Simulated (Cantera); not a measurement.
A freely propagating, adiabatic, planar premixed flame of C2H6 : O2 : N2 = 1 : 2.92 : 11 (molar parts), equivalence ratio 1.2, unburnt at 400 K and 1.09 atm; mixture-averaged transport, grid criteria slope 0.08 and curve 0.16, no radiation.

Cantera simulation using GRI-Mech 3.0 (53 species, 325 reactions); the numbers are that mechanism's predictions, not measurements. Burning velocities carry a grid error of a few per cent, more on coarse grids.

x: mole fraction of selected species; z is measured from the peak of heat release.

```json
[
 {"z (mm)": "-0.935", "T (K)": "400", "u (m/s)": "0.648", "x C2H6": "0.0669", "x O2": "0.195", "x H2O2": "5.67e-8", "x N2O": "<1e-8", "x C2H4": "2.32e-7", "x CH2O": "9.56e-8"},
 {"z (mm)": "-0.624", "T (K)": "402", "u (m/s)": "0.654", "x C2H6": "0.0667", "x O2": "0.195", "x H2O2": "8.44e-7", "x N2O": "<1e-8", "x C2H4": "5.12e-6", "x CH2O": "2.16e-6"},
 {"z (mm)": "-0.468", "T (K)": "412", "u (m/s)": "0.672", "x C2H6": "0.0664", "x O2": "0.193", "x H2O2": "[?]", "x N2O": "<1e-8", "x C2H4": "[?]", "x CH2O": "[?]"},
 {"z (mm)": "-0.312", "T (K)": "486", "u (m/s)": "0.802", "x C2H6": "0.0644", "x O2": "0.186", "x H2O2": "2.82e-5", "x N2O": "<1e-8", "x C2H4": "0.000388", "x CH2O": "0.000167"},
 {"z (mm)": "-0.156", "T (K)": "947", "u (m/s)": "1.61", "x C2H6": "0.0453", "x O2": "0.143", "x H2O2": "8.56e-5", "x N2O": "<1e-8", "x C2H4": "0.00420", "x CH2O": "0.00173"},
 {"z (mm)": "-0.0780", "T (K)": "1387", "u (m/s)": "2.42", "x C2H6": "0.0197", "x O2": "0.0983", "x H2O2": "4.06e-5", "x N2O": "1.74e-8", "x C2H4": "0.00694", "x CH2O": "0.00207"},
 {"z (mm)": "0", "T (K)": "[?]", "u (m/s)": "3.17", "x C2H6": "[?]", "x O2": "[?]", "x H2O2": "[?]", "x N2O": "[?]", "x C2H4": "[?]", "x CH2O": "[?]"},
 {"z (mm)": "0.0780", "T (K)": "1958", "u (m/s)": "3.49", "x C2H6": "6.17e-6", "x O2": "0.0217", "x H2O2": "3.10e-7", "x N2O": "4.60e-8", "x C2H4": "0.000202", "x CH2O": "0.000124"},
 {"z (mm)": "0.156", "T (K)": "2006", "u (m/s)": "3.57", "x C2H6": "<1e-8", "x O2": "0.0110", "x H2O2": "1.87e-7", "x N2O": "5.09e-8", "x C2H4": "4.11e-6", "x CH2O": "1.09e-5"},
 {"z (mm)": "0.312", "T (K)": "2043", "u (m/s)": "3.61", "x C2H6": "<1e-8", "x O2": "0.00593", "x H2O2": "1.54e-7", "x N2O": "4.76e-8", "x C2H4": "<1e-8", "x CH2O": "5.35e-8"},
 {"z (mm)": "0.624", "T (K)": "2085", "u (m/s)": "3.67", "x C2H6": "<1e-8", "x O2": "0.00421", "x H2O2": "1.21e-7", "x N2O": "4.25e-8", "x C2H4": "<1e-8", "x CH2O": "<1e-8"},
 {"z (mm)": "1.25", "T (K)": "2134", "u (m/s)": "3.75", "x C2H6": "<1e-8", "x O2": "0.00290", "x H2O2": "8.78e-8", "x N2O": "3.82e-8", "x C2H4": "<1e-8", "x CH2O": "<1e-8"},
 {"z (mm)": "2.49", "T (K)": "2182", "u (m/s)": "3.82", "x C2H6": "<1e-8", "x O2": "0.00167", "x H2O2": "5.75e-8", "x N2O": "3.27e-8", "x C2H4": "<1e-8", "x CH2O": "<1e-8"}
]
```

**Question.** Fill in the missing entries.

**Answer.** 
- -0.468, x H2O2: 4.19e-6
- -0.468, x C2H4: 3.26e-5
- -0.468, x CH2O: 1.39e-5
- 0, T (K): 1781
- 0, x C2H6: 0.00141
- 0, x O2: 0.0500
- 0, x H2O2: 1.87e-6
- 0, x N2O: 3.31e-8
- 0, x C2H4: 0.00326
- 0, x CH2O: 0.000767
